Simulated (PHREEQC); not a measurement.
PHREEQC input (ion-association model, phreeqc.dat):

```
SOLUTION 1
  temp 20
  units mol/kgw
  pH 7 charge
  P 0.027
  Na 0.054
END
```

Output (species under 1e-08 mol/kgw left out):

```
Initial solution 1.

-----------------------------Solution composition------------------------------

	Elements           Molality       Moles

	Na                5.400e-02   5.400e-02
	P                 2.700e-02   2.700e-02

----------------------------Description of solution----------------------------

                                       pH  =   9.339      Charge balance
                                       pe  =   4.000
    Specific Conductance (µS/cm,  20°C)  = 3711
                        Density (g/cm³)  =   1.00186
                               Volume (L)  =   1.00197
                        Activity of water  =   0.999
                 Ionic strength (mol/kgw)  =   7.890e-02
                       Mass of water (kg)  =   1.000e+00
                 Total alkalinity (eq/kg)  =   2.700e-02
                       Temperature (°C)  =  20.00
                  Electrical balance (eq)  =  -1.421e-11
 Percent error, 100*(Cat-|An|)/(Cat+|An|)  =  -0.00
                               Iterations  =   9
                                  Total H  = 1.110395e+02
                                  Total O  = 5.561424e+01

----------------------------Distribution of species----------------------------

                                               Log       Log       Log    mole V
   Species          Molality    Activity  Molality  Activity     Gamma  cm³/mol

   OH-             1.909e-05   1.491e-05    -4.719    -4.827    -0.107     -4.02
   H2O             5.551e+01   9.986e-01     1.744    -0.001     0.000     18.05
Na            5.400e-02
   Na+             5.292e-02   4.235e-02    -1.276    -1.373    -0.097     -1.41
   NaHPO4-         1.079e-03   8.675e-04    -2.967    -3.062    -0.095     38.92
P             2.700e-02
   HPO4-2          2.574e-02   1.051e-02    -1.589    -1.979    -0.389      7.75
   NaHPO4-         1.079e-03   8.675e-04    -2.967    -3.062    -0.095     38.92
   H2PO4-          9.934e-05   7.984e-05    -4.003    -4.098    -0.095     33.63
   PO4-3           8.025e-05   9.331e-06    -4.096    -5.030    -0.935    -20.86

------------------------------Saturation indices-------------------------------

  Phase               SI** log IAP   log K(293 K,   1 atm)

  H2(g)           -26.72    -29.81   -3.09  H2
  H2O(g)           -1.63     -0.00    1.63  H2O
  O2(g)           -31.56    -34.41   -2.85  O2

**For a gas, SI = log10(fugacity). Fugacity = pressure * phi / 1 atm.
  For ideal gases, phi = 1.
```

No solid was allowed to form. Species that the database lacks are ignored. Rows of some solids may be left out of the saturation table. The pe isn't typed and stays at its default of 4, so the indices of metals, sulfur and redox gases mean little.
